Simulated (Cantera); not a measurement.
Feed: 1 mol Al₂O₃, 3.4 mol MgO, 0.2 mol O₂, equilibrated at 40.0 Pa.

Equilibrium computed with Cantera from the NASA thermochemical tables; the gas is ideal and each condensed phase is pure. Candidate condensed phases: Al, Al₂O₃, Mg, MgAl₂O₄, MgO; 12 gas species. Mutual solubility and eutectic melting of coexisting phases are not modelled. Condensed phases not in the tables: alloys, solid solutions and most ternary compounds. Kinetics and transport are ignored.

Question: At 1827 °C, list the 4 most abundant gas species with their mole fractions, and the condensed phases.

Answer: O₂ 0.928, O 0.0670, Mg 0.00455, MgO 0.000335. Condensed: MgAl₂O₄(s) + MgO(s).
